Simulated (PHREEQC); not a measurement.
Geothermal or formation water: speciation

Model water analysis in mmol/kgw, 65 °C, pH 7.44: Na 140; K 0.222; Ca 0.677; Mg 17.4; Cl 141; S(6) 16; Alkalinity (meq/kgw) 1.23; Ba 0.02; Br 0.238; Sr 0.122; B 0.371.

Valence states are taken as typed.

The numbers come from PHREEQC with the Pitzer model, pitzer.dat.

```
Quantity                      Value
--------------------  -------------
ionic strength        0.210 mol/kgw
specific conductance    33800 µS/cm
density                 0.988 g/cm³
osmotic coefficient           0.887
charge-balance error          0.6 %
```

```json
[
 {"species": "Cl-", "molality": "0.141", "activity": "0.0989", "log γ": "-0.154"},
 {"species": "Na+", "molality": "0.140", "activity": "0.102", "log γ": "-0.138"},
 {"species": "Mg+2", "molality": "0.0174", "activity": "0.00436", "log γ": "-0.601"},
 {"species": "SO4-2", "molality": "0.0160", "activity": "0.00290", "log γ": "-0.742"},
 {"species": "HCO3-", "molality": "0.00117", "activity": "0.000836", "log γ": "-0.146"},
 {"species": "Ca+2", "molality": "0.000677", "activity": "0.000152", "log γ": "-0.650"},
 {"species": "B(OH)3", "molality": "0.000361", "activity": "0.000360", "log γ": "0.000"},
 {"species": "Br-", "molality": "0.000238", "activity": "0.000170", "log γ": "-0.147"},
 {"species": "K+", "molality": "0.000222", "activity": "0.000158", "log γ": "-0.148"},
 {"species": "Sr+2", "molality": "0.000122", "activity": "2.86e-5", "log γ": "-0.630"}
]
```

This is a speciation only: nothing precipitates in the calculation. Saturation is exceeded, for instance for Barite; the values hold only as long as no solid forms. Complexes and solids missing from the database can't appear. At this temperature some constants are extrapolated from 25 °C, and those without enthalpy data are left unchanged.
